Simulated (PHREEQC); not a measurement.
PHREEQC input (ion-association model, wateq4f.dat):

```
SOLUTION 1
  temp 25
  units mol/kgw
  pH 7 charge
  Cs 0.27
  Al 0.011
  Na 0.011
  C(4) 0.0018
  K 0.0036
END
```

Output:

```
Initial solution 1.

-----------------------------Solution composition------------------------------

	Elements           Molality       Moles

	Al                1.100e-02   1.100e-02
	C(4)              1.800e-03   1.800e-03
	Cs                2.700e-01   2.700e-01
	K                 3.600e-03   3.600e-03
	Na                1.100e-02   1.100e-02

----------------------------Description of solution----------------------------

                                       pH  =  13.266      Charge balance
                                       pe  =   4.000
                        Activity of water  =   0.990
                 Ionic strength (mol/kgw)  =   2.862e-01
                       Mass of water (kg)  =   1.000e+00
                 Total alkalinity (eq/kg)  =   3.176e-01
                       Total CO2 (mol/kg)  =   1.800e-03
                       Temperature (°C)  =  25.00
                  Electrical balance (eq)  =  -1.231e-10
 Percent error, 100*(Cat-|An|)/(Cat+|An|)  =  -0.00
                               Iterations  =  14
                                  Total H  = 1.113264e+02
                                  Total O  = 5.582562e+01

----------------------------Distribution of species----------------------------

                                               Log       Log       Log    mole V
   Species          Molality    Activity  Molality  Activity     Gamma  cm³/mol

   OH-             2.700e-01   1.830e-01    -0.569    -0.738    -0.169     (0)
   H+              6.911e-14   5.418e-14   -13.160   -13.266    -0.106      0.00
   H2O             5.551e+01   9.904e-01     1.744    -0.004     0.000     18.07
Al            1.100e-02
   Al(OH)4-        1.100e-02   7.745e-03    -1.959    -2.111    -0.152     (0)
   Al(OH)3         2.105e-10   2.248e-10    -9.677    -9.648     0.029     (0)
   Al(OH)2+        1.152e-16   8.347e-17   -15.938   -16.078    -0.140     (0)
   AlOH+2          2.115e-24   5.826e-25   -23.675   -24.235    -0.560     (0)
   Al+3            2.868e-32   3.209e-33   -31.542   -32.494    -0.951     (0)
C(4)          1.800e-03
   CO3-2           1.704e-03   4.692e-04    -2.769    -3.329    -0.560     (0)
   NaCO3-          9.555e-05   6.922e-05    -4.020    -4.160    -0.140     (0)
   HCO3-           7.483e-07   5.421e-07    -6.126    -6.266    -0.140     (0)
   NaHCO3          2.261e-09   2.415e-09    -8.646    -8.617     0.029     (0)
   CO2             6.243e-14   6.668e-14   -13.205   -13.176     0.029     (0)
Cs            2.700e-01
   Cs+             2.700e-01   1.983e-01    -0.569    -0.703    -0.134     (0)
H(0)          3.891e-38
   H2              1.946e-38   2.078e-38   -37.711   -37.682     0.029     (0)
K             3.600e-03
   K+              3.600e-03   2.464e-03    -2.444    -2.608    -0.165     (0)
Na            1.100e-02
   Na+             1.090e-02   7.922e-03    -1.962    -2.101    -0.139     (0)
   NaCO3-          9.555e-05   6.922e-05    -4.020    -4.160    -0.140     (0)
   NaHCO3          2.261e-09   2.415e-09    -8.646    -8.617     0.029     (0)
O(0)          1.773e-17
   O2              8.864e-18   9.467e-18   -17.052   -17.024     0.029     (0)

------------------------------Saturation indices-------------------------------

  Phase               SI** log IAP   log K(298 K,   1 atm)

  Al(OH)3(a)       -3.51      7.29   10.80  Al(OH)3
  Boehmite         -1.29      7.30    8.58  AlOOH
  CO2(g)          -11.71    -13.18   -1.47  CO2
  Diaspore          0.42      7.30    6.88  AlOOH
  Gibbsite         -0.82      7.29    8.11  Al(OH)3
  H2(g)           -34.53    -37.68   -3.15  H2
  H2O(g)           -1.51     -0.00    1.51  H2O
  Nahcolite        -7.82     -8.37   -0.55  NaHCO3
  Natron           -6.26     -7.57   -1.31  Na2CO3:10H2O
  O2(g)           -14.13    -17.02   -2.89  O2
  Thermonatrite    -7.66     -7.54    0.12  Na2CO3:H2O
  Trona           -15.11    -15.91   -0.80  NaHCO3:Na2CO3:2H2O

**For a gas, SI = log10(fugacity). Fugacity = pressure * phi / 1 atm.
  For ideal gases, phi = 1.
```

Precipitation was switched off in this run. Complexes and solids missing from the database can't appear. Rows of some solids may be left out of the saturation table. The pe isn't typed and stays at its default of 4, so the indices of metals, sulfur and redox gases mean little.
